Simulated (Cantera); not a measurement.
A closed system holds: 1 mol NaBr, 11 mol H2O, 9.5 mol H2, held at 1852 °C and 2.10 Pa.

These are equilibrium values from Cantera (NASA tables, ideal gas, pure condensed phases), not measurements of a reactor. Candidate condensed phases: Br2, H2O, Na, NaBr, NaOH, NaO2, Na2O, Na2O2; 20 gas species. Rates play no part.

Base state: H 0.378, H2 0.228, H2O 0.214, O 0.0517, OH 0.0440, Na 0.0316, Br 0.0306, O2 0.0206 (mole fractions); condensed: gas only.

Problem. What changes in the equilibrium state with this change: NaBr replaced by LiCl?

Solution. 
```
species    before    after
-------  --------  -------
H           0.378    0.381
H2          0.228    0.231
H2O         0.214    0.218
Na         0.0316        0
Br         0.0306        0
Li              0   0.0178
LiCl            0   0.0136
Cl              0   0.0104
O2         0.0206   0.0209
OH         0.0440   0.0446
O          0.0517   0.0521
HCl             0  0.00859
LiOH            0  0.00115
HBr      0.000979        0
```
Further candidate phases: Li, LiCl, LiH, LiOH, Li2O.

Problem. What changes in the equilibrium state with this change: temperature from 1852 °C to 502 °C?

Solution. 
| species | before | after |
|---|---|---|
| H2O | 0.214 | 0.533 |
| H2 | 0.228 | 0.461 |
| NaBr | 0.000257 | 0.00613 |
| H | 0.378 | <1e-9 |
| O | 0.0517 | <1e-9 |
| OH | 0.0440 | <1e-9 |
| Br | 0.0306 | <1e-9 |
| O2 | 0.0206 | <1e-9 |
| Na | 0.0316 | 7.45e-7 |
| HBr | 0.000979 | 9.54e-7 |
| NaOH | 2.15e-5 | 2.09e-7 |
| NaBr(s), mol | 0 | 0.873 |
